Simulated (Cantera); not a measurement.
**Titanium nitride, carbide and oxide coatings: Ti(NMe2)4 + NH3 + N2**

A closed system holds: 1 mol Ti(NMe2)4, 0.74 mol NH3, 4.7 mol N2.

Cantera equilibrium calculation (NASA polynomials, part measured and part estimated; ideal gas, pure solids and liquids). Candidate condensed phases: C, C6H6, C7H8, C8H18, Ti, TiC, TiN; 93 gas species. The feed counts by its element totals alone. TiN, TiC: taken at fixed stoichiometry. Condensed phases not in the tables: solid solutions among these carbides, nitrides and lower oxides. Equilibrium is a limit: real reactors are often held back by kinetics, nucleation or transport.

**Question.** Map the stable condensed phases over T = 1050, 1150, 1250, 1350, 1450, 1550, 1650, 1750, 1850 K and P in Pa = 10, 37, 140, 520, 1900, 7200, 27000, 100000.

**Answer.** 
```
T in K \ P in Pa
             10     37    140    520   1900   7200  27000 100000
   1850       A      A      A      A      A      A      A      A
   1750       A      A      A      A      A      A      A      B
   1650       A      A      A      A      A      A      B      B
   1550       A      A      A      A      A      B      B      B
   1450       A      A      A      A      B      B      B      B
   1350       A      A      A      B      B      B      B      B
   1250       A      B      B      B      B      B      B      B
   1150       B      B      B      B      B      B      B      B
   1050       B      B      B      B      B      B      B      B
```
A: C + TiC; B: C + TiN.
